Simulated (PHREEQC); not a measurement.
Part of a PHREEQC output (ion-association model, wateq4f.dat) (species under 1e-09 mol/kgw left out):

```
Initial solution 1.

-----------------------------Solution composition------------------------------

	Elements           Molality       Moles

	Ca                9.164e-04   9.164e-04
	Cl                4.243e-04   4.243e-04  Charge balance
	Fe(3)             9.587e-06   9.587e-06
	K                 5.093e-04   5.093e-04
	Mg                7.039e-04   7.039e-04
	Na                3.239e-03   3.239e-03
	Ni                1.596e-05   1.596e-05
	S(6)              5.709e-03   5.709e-03
	Zn                1.286e-04   1.286e-04

----------------------------Description of solution----------------------------

                                       pH  =   2.490
                                       pe  =  12.500
                        Activity of water  =   1.000
                 Ionic strength (mol/kgw)  =   1.548e-02
                       Mass of water (kg)  =   1.000e+00
                 Total alkalinity (eq/kg)  =  -4.555e-03
                       Temperature (°C)  =  25.00
                  Electrical balance (eq)  =   1.079e-14
 Percent error, 100*(Cat-|An|)/(Cat+|An|)  =   0.00
                               Iterations  =   6
                                  Total H  = 1.110170e+02
                                  Total O  = 5.552905e+01

----------------------------Distribution of species----------------------------

                                               Log       Log       Log    mole V
   Species          Molality    Activity  Molality  Activity     Gamma  cm³/mol

   H+              3.601e-03   3.236e-03    -2.444    -2.490    -0.046      0.00
   H2O             5.551e+01   9.997e-01     1.744    -0.000     0.000     18.07
Ca            9.164e-04
   Ca+2            6.896e-04   4.269e-04    -3.161    -3.370    -0.208     (0)
   CaSO4           2.220e-04   2.228e-04    -3.654    -3.652     0.002     (0)
   CaHSO4+         4.784e-06   4.224e-06    -5.320    -5.374    -0.054     (0)
Cl            4.243e-04
   Cl-             4.243e-04   3.736e-04    -3.372    -3.428    -0.055     (0)
   ZnCl+           6.566e-08   5.791e-08    -7.183    -7.237    -0.055     (0)
   NiCl+           7.869e-09   6.948e-09    -8.104    -8.158    -0.054     (0)
   FeCl+2          4.312e-09   2.654e-09    -8.365    -8.576    -0.211     (0)
Fe(3)         9.587e-06
   FeSO4+          7.617e-06   6.747e-06    -5.118    -5.171    -0.053     (0)
   FeOH+2          7.624e-07   4.693e-07    -6.118    -6.329    -0.211     (0)
   Fe+3            6.153e-07   2.353e-07    -6.211    -6.628    -0.418     (0)
   Fe(SO4)2-       4.373e-07   3.861e-07    -6.359    -6.413    -0.054     (0)
   FeHSO4+2        9.620e-08   5.846e-08    -7.017    -7.233    -0.216     (0)
   Fe(OH)2+        5.411e-08   4.801e-08    -7.267    -7.319    -0.052     (0)
   FeCl+2          4.312e-09   2.654e-09    -8.365    -8.576    -0.211     (0)
K             5.093e-04
   K+              5.002e-04   4.404e-04    -3.301    -3.356    -0.055     (0)
   KSO4-           9.123e-06   8.094e-06    -5.040    -5.092    -0.052     (0)
Mg            7.039e-04
   Mg+2            5.094e-04   3.183e-04    -3.293    -3.497    -0.204     (0)
   MgSO4           1.945e-04   1.952e-04    -3.711    -3.710     0.002     (0)
Na            3.239e-03
   Na+             3.197e-03   2.827e-03    -2.495    -2.549    -0.053     (0)
   NaSO4-          4.178e-05   3.706e-05    -4.379    -4.431    -0.052     (0)
Ni            1.596e-05
   Ni+2            1.218e-05   7.404e-06    -4.914    -5.131    -0.216     (0)
   NiSO4           3.763e-06   3.776e-06    -5.424    -5.423     0.002     (0)
   NiCl+           7.869e-09   6.948e-09    -8.104    -8.158    -0.054     (0)
S(6)          5.709e-03
   SO4-2           4.256e-03   2.616e-03    -2.371    -2.582    -0.211     (0)
   HSO4-           9.310e-04   8.229e-04    -3.031    -3.085    -0.054     (0)
   CaSO4           2.220e-04   2.228e-04    -3.654    -3.652     0.002     (0)
   MgSO4           1.945e-04   1.952e-04    -3.711    -3.710     0.002     (0)
   NaSO4-          4.178e-05   3.706e-05    -4.379    -4.431    -0.052     (0)
   ZnSO4           3.519e-05   3.532e-05    -4.454    -4.452     0.002     (0)
   KSO4-           9.123e-06   8.094e-06    -5.040    -5.092    -0.052     (0)
   FeSO4+          7.617e-06   6.747e-06    -5.118    -5.171    -0.053     (0)
   CaHSO4+         4.784e-06   4.224e-06    -5.320    -5.374    -0.054     (0)
   NiSO4           3.763e-06   3.776e-06    -5.424    -5.423     0.002     (0)
   Zn(SO4)2-2      1.236e-06   7.509e-07    -5.908    -6.124    -0.216     (0)
   Fe(SO4)2-       4.373e-07   3.861e-07    -6.359    -6.413    -0.054     (0)
   FeHSO4+2        9.620e-08   5.846e-08    -7.017    -7.233    -0.216     (0)
Zn            1.286e-04
   Zn+2            9.211e-05   5.760e-05    -4.036    -4.240    -0.204     (0)
   ZnSO4           3.519e-05   3.532e-05    -4.454    -4.452     0.002     (0)
   Zn(SO4)2-2      1.236e-06   7.509e-07    -5.908    -6.124    -0.216     (0)
   ZnCl+           6.566e-08   5.791e-08    -7.183    -7.237    -0.055     (0)

------------------------------Saturation indices-------------------------------

  Phase               SI** log IAP   log K(298 K,   1 atm)

  Bianchite        -5.06     -6.82   -1.76  ZnSO4:6H2O
  Brucite         -15.36      1.48   16.84  Mg(OH)2
  Bunsenite       -12.60     -0.15   12.45  NiO
  Epsomite         -3.94     -6.08   -2.14  MgSO4:7H2O
  Fe(OH)2.7Cl.3     2.11     -0.93   -3.04  Fe(OH)2.7Cl0.3
  Fe(OH)3(a)       -4.05      0.84    4.89  Fe(OH)3
  Goethite          1.84      0.84   -1.00  FeOOH
  Goslarite        -4.86     -6.82   -1.96  ZnSO4:7H2O
  Gypsum           -1.37     -5.95   -4.58  CaSO4:2H2O
  H2(g)           -29.98    -33.13   -3.15  H2
  H2O(g)           -1.51     -0.00    1.51  H2O
  Halite           -7.56     -5.98    1.58  NaCl
  Hematite          5.69      1.68   -4.01  Fe2O3
  Jarosite(ss)     -3.44    -13.27   -9.83  (K0.77Na0.03H0.2)Fe3(SO4)2(OH)6
  Jarosite-K       -4.26    -13.47   -9.21  KFe3(SO4)2(OH)6
  Jarosite-Na      -7.38    -12.66   -5.28  NaFe3(SO4)2(OH)6
  JarositeH        -7.21    -12.60   -5.39  (H3O)Fe3(SO4)2(OH)6
  Maghemite        -4.70      1.68    6.39  Fe2O3
  Mirabilite       -6.57     -7.68   -1.11  Na2SO4:10H2O
  Morenosite       -5.35     -7.71   -2.36  NiSO4:7H2O
  Ni(OH)2         -10.95     -0.15   10.80  Ni(OH)2
  Ni4(OH)6SO4     -40.17     -8.17   32.00  Ni4(OH)6SO4
  O2(g)           -23.23    -26.12   -2.89  O2
  Portlandite     -21.19      1.61   22.80  Ca(OH)2
  Retgersite       -5.67     -7.71   -2.04  NiSO4:6H2O
  Thenardite       -7.50     -7.68   -0.18  Na2SO4
  Zincite(c)      -10.40      0.74   11.14  ZnO
  Zincosite        -9.83     -6.82    3.01  ZnSO4
  Zn(OH)2-a       -11.71      0.74   12.45  Zn(OH)2
  Zn(OH)2-b       -11.01      0.74   11.75  Zn(OH)2
  Zn(OH)2-c       -11.46      0.74   12.20  Zn(OH)2
  Zn(OH)2-e       -10.76      0.74   11.50  Zn(OH)2
  Zn(OH)2-g       -10.97      0.74   11.71  Zn(OH)2
  Zn2(OH)2SO4     -13.58     -6.08    7.50  Zn2(OH)2SO4
  Zn2(OH)3Cl      -19.64     -4.44   15.20  Zn2(OH)3Cl
  Zn3O(SO4)2      -31.92    -12.90   19.02  ZnO:2ZnSO4
  Zn4(OH)6SO4     -33.00     -4.60   28.40  Zn4(OH)6SO4
  Zn5(OH)8Cl2     -46.63     -8.13   38.50  Zn5(OH)8Cl2
  ZnCl2           -18.12    -11.09    7.03  ZnCl2
  ZnMetal         -55.00    -29.24   25.76  Zn
  ZnO(a)          -10.57      0.74   11.31  ZnO
  ZnSO4:H2O        -6.25     -6.82   -0.57  ZnSO4:H2O

**For a gas, SI = log10(fugacity). Fugacity = pressure * phi / 1 atm.
  For ideal gases, phi = 1.
```

Task: What share of the Ca does its main species hold, and what mean charge does dissolved Ca carry?

Result: Ca+2 holds 75 % of the Ca; over all its species the charge per Ca is 1.51.

This is a speciation only: nothing precipitates in the calculation. Saturation is exceeded, for instance for Hematite (slow to form), Goethite (slow to form); the values hold only as long as no solid forms. Species that the database lacks are ignored. Rows of some solids may be left out of the saturation table.
